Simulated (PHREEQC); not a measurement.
Part of a PHREEQC output (ion-association model, phreeqc.dat) (species under 1e-09 mol/kgw left out):

```
Initial solution 1.

-----------------------------Solution composition------------------------------

	Elements           Molality       Moles

	B                 3.050e-04   3.050e-04
	Cl                2.500e-03   2.500e-03
	F                 9.700e-01   9.700e-01
	Si                1.400e-01   1.400e-01

----------------------------Description of solution----------------------------

                                       pH  =   0.661      Charge balance
                                       pe  =   4.000
    Specific Conductance (µS/cm,  25°C)  = 72265
                        Density (g/cm³)  =   1.01184
                               Volume (L)  =   1.01090
                        Activity of water  =   0.991
                 Ionic strength (mol/kgw)  =   4.238e-01
                       Mass of water (kg)  =   1.000e+00
                 Total alkalinity (eq/kg)  =  -9.725e-01
                       Temperature (°C)  =  25.00
                  Electrical balance (eq)  =  -6.065e-13
 Percent error, 100*(Cat-|An|)/(Cat+|An|)  =  -0.00
                               Iterations  =   9
                                  Total H  = 1.114240e+02
                                  Total O  = 5.550622e+01

----------------------------Distribution of species----------------------------

                                               Log       Log       Log    mole V
   Species          Molality    Activity  Molality  Activity     Gamma  cm³/mol

   H+              2.838e-01   2.185e-01    -0.547    -0.661    -0.114      0.00
   H2O             5.551e+01   9.906e-01     1.744    -0.004     0.000     18.07
B             3.050e-04
   BF4-            3.042e-04   2.223e-04    -3.517    -3.653    -0.136     (0)
   BF3OH-          7.893e-07   5.767e-07    -6.103    -6.239    -0.136     (0)
   BF2(OH)2-       7.608e-09   5.559e-09    -8.119    -8.255    -0.136     (0)
   H3BO3           2.913e-09   3.212e-09    -8.536    -8.493     0.042     39.23
Cl            2.500e-03
   Cl-             2.500e-03   1.653e-03    -2.602    -2.782    -0.180     18.64
F             9.700e-01
   SiF6-2          1.400e-01   3.194e-02    -0.854    -1.496    -0.642     44.91
   HF              1.275e-01   1.406e-01    -0.895    -0.852     0.042     12.50
   F-              6.641e-04   4.289e-04    -3.178    -3.368    -0.190     -0.73
   HF2-            3.165e-04   2.313e-04    -3.500    -3.636    -0.136     22.65
   BF4-            3.042e-04   2.223e-04    -3.517    -3.653    -0.136     (0)
   BF3OH-          7.893e-07   5.767e-07    -6.103    -6.239    -0.136     (0)
   BF2(OH)2-       7.608e-09   5.559e-09    -8.119    -8.255    -0.136     (0)
Si            1.400e-01
   SiF6-2          1.400e-01   3.194e-02    -0.854    -1.496    -0.642     44.91
   H4SiO4          1.299e-09   1.432e-09    -8.887    -8.844     0.042     52.08

------------------------------Saturation indices-------------------------------

  Phase               SI** log IAP   log K(298 K,   1 atm)

  Chalcedony       -5.28     -8.84   -3.55  SiO2
  H2(g)            -9.37    -12.47   -3.10  H2
  H2O(g)           -1.51     -0.00    1.50  H2O
  O2(g)           -64.55    -67.45   -2.89  O2
  Quartz           -4.86     -8.84   -3.98  SiO2
  SiO2(a)          -6.12     -8.84   -2.71  SiO2

**For a gas, SI = log10(fugacity). Fugacity = pressure * phi / 1 atm.
  For ideal gases, phi = 1.
```

Task: What share of the F does its main species hold, and what mean charge does dissolved F carry?

Result: SiF6-2 holds 87 % of the F; over all its species the charge per F is -0.29.

No solid was allowed to form. SiF6-2 is the database's only silicon fluoride. Real BF4- forms and hydrolyses slowly; the run takes it at equilibrium. Rows of some solids may be left out of the saturation table. The pe isn't typed and stays at its default of 4, so the indices of metals, sulfur and redox gases mean little. The printed conductance leaves out ions that have no diffusion coefficient in the database.
